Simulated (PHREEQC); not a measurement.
PHREEQC input (ion-association model, wateq4f.dat):

```
SOLUTION 1
  temp 33
  units mmol/kgw
  pH 7 charge
  B 1.76
  C(4) 1.9
  Na 3.8
END
```

Output (species under 1e-08 mol/kgw left out):

```
Initial solution 1.

-----------------------------Solution composition------------------------------

	Elements           Molality       Moles

	B                 1.760e-03   1.760e-03
	C(4)              1.900e-03   1.900e-03
	Na                3.800e-03   3.800e-03

----------------------------Description of solution----------------------------

                                       pH  =   9.658      Charge balance
                                       pe  =   4.000
                        Activity of water  =   1.000
                 Ionic strength (mol/kgw)  =   4.197e-03
                       Mass of water (kg)  =   1.000e+00
                 Total alkalinity (eq/kg)  =   3.800e-03
                       Total CO2 (mol/kg)  =   1.900e-03
                       Temperature (°C)  =  33.00
                  Electrical balance (eq)  =  -1.037e-11
 Percent error, 100*(Cat-|An|)/(Cat+|An|)  =  -0.00
                               Iterations  =   6
                                  Total H  = 1.110179e+02
                                  Total O  = 5.551728e+01

----------------------------Distribution of species----------------------------

                                               Log       Log       Log    mole V
   Species          Molality    Activity  Molality  Activity     Gamma  cm³/mol

   OH-             8.737e-05   8.132e-05    -4.059    -4.090    -0.031     (0)
   H2O             5.551e+01   9.999e-01     1.744    -0.000     0.000     18.11
B             1.760e-03
   H2BO3-          1.346e-03   1.251e-03    -2.871    -2.903    -0.032     (0)
   H3BO3           4.143e-04   4.147e-04    -3.383    -3.382     0.000     (0)
C(4)          1.900e-03
   HCO3-           1.429e-03   1.334e-03    -2.845    -2.875    -0.030     (0)
   CO3-2           4.335e-04   3.287e-04    -3.363    -3.483    -0.120     (0)
   NaCO3-          3.408e-05   3.180e-05    -4.468    -4.498    -0.030     (0)
   NaHCO3          2.628e-06   2.631e-06    -5.580    -5.580     0.000     (0)
   CO2             6.078e-07   6.084e-07    -6.216    -6.216     0.000     (0)
Na            3.800e-03
   Na+             3.763e-03   3.508e-03    -2.424    -2.455    -0.031     (0)
   NaCO3-          3.408e-05   3.180e-05    -4.468    -4.498    -0.030     (0)
   NaHCO3          2.628e-06   2.631e-06    -5.580    -5.580     0.000     (0)

------------------------------Saturation indices-------------------------------

  Phase               SI** log IAP   log K(306 K,   1 atm)

  CO2(g)           -4.66     -6.22   -1.56  CO2
  H2(g)           -27.32    -30.50   -3.18  H2
  H2O(g)           -1.31     -0.00    1.31  H2O
  Nahcolite        -4.85     -5.33   -0.48  NaHCO3
  Natron           -7.38     -8.39   -1.01  Na2CO3:10H2O
  O2(g)           -25.92    -28.87   -2.95  O2
  Thermonatrite    -8.46     -8.39    0.07  Na2CO3:H2O
  Trona           -12.58    -13.72   -1.14  NaHCO3:Na2CO3:2H2O

**For a gas, SI = log10(fugacity). Fugacity = pressure * phi / 1 atm.
  For ideal gases, phi = 1.
```

This is a speciation only: nothing precipitates in the calculation. Rows of some solids may be left out of the saturation table. The pe isn't typed and stays at its default of 4, so the indices of metals, sulfur and redox gases mean little. Solids whose constants lack an enthalpy keep their 25 °C log K in the table.
